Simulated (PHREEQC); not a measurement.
PHREEQC input (ion-association model, phreeqc.dat):

```
SOLUTION 1
  temp 80
  units mg/L
  pH 2.91
  pe 12.7
  Na 262
  K 0.577
  Ca 30.6
  Mg 3.43
  Cl 28.7
  S(6) 782 as SO4
  F 0.316
  Al 17.1
END
```

Output (species under 1e-10 mol/kgw left out):

```
Initial solution 1.

-----------------------------Solution composition------------------------------

	Elements           Molality       Moles

	Al                6.345e-04   6.345e-04
	Ca                7.643e-04   7.643e-04
	Cl                8.104e-04   8.104e-04
	F                 1.665e-05   1.665e-05
	K                 1.477e-05   1.477e-05
	Mg                1.412e-04   1.412e-04
	Na                1.141e-02   1.141e-02
	S(6)              8.150e-03   8.150e-03

----------------------------Description of solution----------------------------

                                       pH  =   2.910
                                       pe  =  12.700
    Specific Conductance (µS/cm,  80°C)  = 4633
                        Density (g/cm³)  =   0.97273
                               Volume (L)  =   1.02919
                        Activity of water  =   1.000
                 Ionic strength (mol/kgw)  =   2.026e-02
                       Mass of water (kg)  =   1.000e+00
                 Total alkalinity (eq/kg)  =  -3.074e-03
                       Temperature (°C)  =  80.00
                  Electrical balance (eq)  =   1.087e-03
 Percent error, 100*(Cat-|An|)/(Cat+|An|)  =   3.87
                               Iterations  =  10
                                  Total H  = 1.110155e+02
                                  Total O  = 5.553883e+01

----------------------------Distribution of species----------------------------

                                               Log       Log       Log    mole V
   Species          Molality    Activity  Molality  Activity     Gamma  cm³/mol

   H+              1.402e-03   1.230e-03    -2.853    -2.910    -0.057      0.00
   OH-             2.458e-10   2.095e-10    -9.609    -9.679    -0.070     -4.46
   H2O             5.551e+01   9.996e-01     1.744    -0.000     0.000     18.54
Al            6.345e-04
   AlSO4+          4.753e-04   4.076e-04    -3.323    -3.390    -0.067     (0)
   Al+3            7.811e-05   2.411e-05    -4.107    -4.618    -0.511    -45.92
   Al(SO4)2-       5.460e-05   4.681e-05    -4.263    -4.330    -0.067     (0)
   AlF+2           1.610e-05   8.886e-06    -4.793    -5.051    -0.258     (0)
   AlOH+2          8.778e-06   4.845e-06    -5.057    -5.315    -0.258    -29.86
   Al(OH)2+        1.173e-06   1.011e-06    -5.931    -5.995    -0.065     (0)
   AlHSO4+2        1.862e-07   9.979e-08    -6.730    -7.001    -0.271     (0)
   AlF2+           1.836e-07   1.582e-07    -6.736    -6.801    -0.065     (0)
   Al(OH)3         1.950e-09   1.959e-09    -8.710    -8.708     0.002     (0)
Ca            7.643e-04
   Ca+2            5.399e-04   2.975e-04    -3.268    -3.526    -0.259    -18.38
   CaSO4           2.184e-04   2.195e-04    -3.661    -3.659     0.002      8.66
   CaHSO4+         6.000e-06   5.134e-06    -5.222    -5.290    -0.068     (0)
Cl            8.104e-04
   Cl-             8.104e-04   6.916e-04    -3.091    -3.160    -0.069     17.53
F             1.665e-05
   AlF+2           1.610e-05   8.886e-06    -4.793    -5.051    -0.258     (0)
   AlF2+           1.836e-07   1.582e-07    -6.736    -6.801    -0.065     (0)
   HF              1.517e-07   1.524e-07    -6.819    -6.817     0.002     13.90
   F-              3.274e-08   2.789e-08    -7.485    -7.554    -0.070     -2.51
   MgF+            1.738e-10   1.490e-10    -9.760    -9.827    -0.067    -11.39
   NaF             1.535e-10   1.542e-10    -9.814    -9.812     0.002      8.44
K             1.477e-05
   K+              1.413e-05   1.204e-05    -4.850    -4.919    -0.069     10.07
   KSO4-           6.463e-07   5.571e-07    -6.190    -6.254    -0.065     34.04
Mg            1.412e-04
   MgSO4           7.879e-05   7.916e-05    -4.104    -4.102     0.002      7.00
   Mg+2            6.245e-05   3.487e-05    -4.204    -4.458    -0.253    -23.60
   MgF+            1.738e-10   1.490e-10    -9.760    -9.827    -0.067    -11.39
Na            1.141e-02
   Na+             1.119e-02   9.606e-03    -1.951    -2.017    -0.066      0.24
   NaSO4-          2.195e-04   1.892e-04    -3.659    -3.723    -0.065     10.17
   NaF             1.535e-10   1.542e-10    -9.814    -9.812     0.002      8.44
O(0)          1.111e-08
   O2              5.555e-09   5.581e-09    -8.255    -8.253     0.002     33.17
S(6)          8.150e-03
   SO4-2           5.364e-03   2.928e-03    -2.271    -2.533    -0.263     15.67
   HSO4-           1.677e-03   1.435e-03    -2.775    -2.843    -0.068     41.44
   AlSO4+          4.753e-04   4.076e-04    -3.323    -3.390    -0.067     (0)
   NaSO4-          2.195e-04   1.892e-04    -3.659    -3.723    -0.065     10.17
   CaSO4           2.184e-04   2.195e-04    -3.661    -3.659     0.002      8.66
   MgSO4           7.879e-05   7.916e-05    -4.104    -4.102     0.002      7.00
   Al(SO4)2-       5.460e-05   4.681e-05    -4.263    -4.330    -0.067     (0)
   CaHSO4+         6.000e-06   5.134e-06    -5.222    -5.290    -0.068     (0)
   KSO4-           6.463e-07   5.571e-07    -6.190    -6.254    -0.065     34.04
   AlHSO4+2        1.862e-07   9.979e-08    -6.730    -7.001    -0.271     (0)

------------------------------Saturation indices-------------------------------

  Phase               SI** log IAP   log K(353 K,   1 atm)

  Al(OH)3(a)       -3.66      4.11    7.77  Al(OH)3
  Alunite           0.76     -6.38   -7.14  KAl3(SO4)2(OH)6
  Fluorite         -8.42    -18.64  -10.21  CaF2
  Gibbsite         -1.40      4.11    5.51  Al(OH)3
  Gypsum           -1.32     -6.06   -4.74  CaSO4:2H2O
  H2(g)           -31.44    -34.57   -3.13  H2
  H2O(g)           -0.33     -0.00    0.33  H2O
  Halite           -6.78     -5.18    1.61  NaCl
  O2(g)            -5.15     -8.25   -3.11  O2
  Sylvite          -9.21     -8.08    1.13  KCl

**For a gas, SI = log10(fugacity). Fugacity = pressure * phi / 1 atm.
  For ideal gases, phi = 1.
```

No solid was allowed to form. Away from 25 °C the constants follow the database's enthalpies or fits; those with neither stay at their 25 °C values. Fluoro complexes past AlF4- and FeF3 are missing from the database. Rows of some solids may be left out of the saturation table. The printed conductance leaves out ions that have no diffusion coefficient in the database. Solids whose constants lack an enthalpy keep their 25 °C log K in the table.
